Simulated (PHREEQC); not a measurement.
PHREEQC input (ion-association model, phreeqc.dat):

```
SOLUTION 1
  temp 5
  units mol/kgw
  pH 7 charge
  Cl 0.2
  N(-3) 0.2
  Na 0.0059
  C(4) 1 CO2(g) -3.4
END
```

Output:

```
Initial solution 1.

-----------------------------Solution composition------------------------------

	Elements           Molality       Moles

	C(4)              2.337e-03   2.337e-03  Equilibrium with CO2(g)
	Cl                2.000e-01   2.000e-01
	N(-3)             2.000e-01   2.000e-01
	Na                5.900e-03   5.900e-03

----------------------------Description of solution----------------------------

                                       pH  =   8.344      Charge balance
                                       pe  =   4.000
    Specific Conductance (µS/cm,   5°C)  = 14062
                        Density (g/cm³)  =   1.00394
                               Volume (L)  =   1.00701
                        Activity of water  =   0.993
                 Ionic strength (mol/kgw)  =   2.024e-01
                       Mass of water (kg)  =   1.000e+00
                 Total alkalinity (eq/kg)  =   5.900e-03
                       Total CO2 (mol/kg)  =   2.337e-03
                       Temperature (°C)  =   5.00
                  Electrical balance (eq)  =  -3.656e-12
 Percent error, 100*(Cat-|An|)/(Cat+|An|)  =  -0.00
                               Iterations  =  10
                                  Total H  = 1.118112e+02
                                  Total O  = 5.551320e+01

----------------------------Distribution of species----------------------------

                                               Log       Log       Log    mole V
   Species          Molality    Activity  Molality  Activity     Gamma  cm³/mol

   OH-             5.734e-07   4.087e-07    -6.242    -6.389    -0.147     -4.97
   H+              5.648e-09   4.529e-09    -8.248    -8.344    -0.096      0.00
   H2O             5.551e+01   9.931e-01     1.744    -0.003     0.000     18.02
C(4)          2.337e-03
   HCO3-           2.274e-03   1.709e-03    -2.643    -2.767    -0.124     23.31
   CO3-2           3.304e-05   1.053e-05    -4.481    -4.978    -0.497     -6.96
   CO2             2.442e-05   2.558e-05    -4.612    -4.592     0.020     33.37
   NaHCO3          4.603e-06   4.822e-06    -5.337    -5.317     0.020      1.80
   NaCO3-          3.926e-07   2.955e-07    -6.406    -6.529    -0.123     -2.92
   (CO2)2          5.461e-12   5.722e-12   -11.263   -11.242     0.020     66.74
Cl            2.000e-01
   Cl-             2.000e-01   1.443e-01    -0.699    -0.841    -0.142     17.31
H(0)          3.431e-28
   H2              1.715e-28   1.797e-28   -27.766   -27.745     0.020     28.63
N(-3)         2.000e-01
   NH4+            1.964e-01   1.350e-01    -0.707    -0.870    -0.163     17.24
   NH3             3.554e-03   3.723e-03    -2.449    -2.429     0.020     23.02
Na            5.900e-03
   Na+             5.895e-03   4.445e-03    -2.230    -2.352    -0.123     -2.31
   NaHCO3          4.603e-06   4.822e-06    -5.337    -5.317     0.020      1.80
   NaCO3-          3.926e-07   2.955e-07    -6.406    -6.529    -0.123     -2.92
   NaOH            1.734e-19   1.817e-19   -18.761   -18.741     0.020     (0)
O(0)          0.000e+00
   O2              0.000e+00   0.000e+00   -43.834   -43.814     0.020     28.29

------------------------------Saturation indices-------------------------------

  Phase               SI** log IAP   log K(278 K,   1 atm)

  CO2(g)           -3.40     -4.59   -1.19  CO2	 Pressure   0.0 atm, phi 1.000
  H2(g)           -24.71    -27.75   -3.03  H2
  H2O(g)           -2.06     -0.00    2.06  H2O
  Halite           -4.75     -3.19    1.55  NaCl
  NH3(g)           -4.68     -2.43    2.25  NH3
  O2(g)           -41.10    -43.81   -2.71  O2

**For a gas, SI = log10(fugacity). Fugacity = pressure * phi / 1 atm.
  For ideal gases, phi = 1.
```

No solid was allowed to form. Constants without temperature data keep their 25 °C values here. Rows of some solids may be left out of the saturation table. The pe isn't typed and stays at its default of 4, so the indices of metals, sulfur and redox gases mean little. Solids whose constants lack an enthalpy keep their 25 °C log K in the table.
